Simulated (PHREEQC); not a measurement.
0.019 mol of Quartz (SiO2) reacts with 1 kg of water at 25 °C by the database's rate law, with 9.6 m² per mol, salt factor 1. Oxygen is held at 0.21 atm. CO2 is held at log p = -2.5 (atm). Precipitation was switched off in this run.

Computed with PHREEQC (ion-association model, phreeqc.dat).

Q: Predict SI of Quartz at time (s) = 4750, 47500, 189000, 300000, 754000.

A: 
```
time (s)  SI of Quartz
--------  ------------
4750             -6.77
47500            -5.77
189000           -5.17
300000           -4.97
754000           -4.57
```
